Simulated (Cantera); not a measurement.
An isothermal, constant-pressure homogeneous reactor starts with C2H4 : O2 : N2 = 0.024 : 0.0015 : 1 (molar parts), equivalence ratio 48, at 1475 K and 1.80 bar.

Model: GRI-Mech 3.0 (53 species, 325 reactions), integrated in Cantera. GRI-Mech 3.0 was tuned for natural gas; its chemistry of ethylene as a main component is partial and can be far from experiment. GRI-Mech 3.0 stops at C3 and has no aromatics, soot or wall deposition, so with more carbon than oxygen in the feed, carbon stays in small species such as C2H2 where larger ones or solid carbon would form.

One state of this run: x C2H4 = 0.000294; x O2 = <1e-12; x NO = 2.64e-9; x HCO = 1.07e-11; x HCN = 9.26e-7; x CO2 = 2.56e-5; x N2O = <1e-12. x: mole fraction; the columns are a selection and need not sum to one.

Question: Which value of t (s) does it belong to?
A. 0.138
B. 0.0117
C. 0.0403
D. 3.00

Answer: D, 3.00
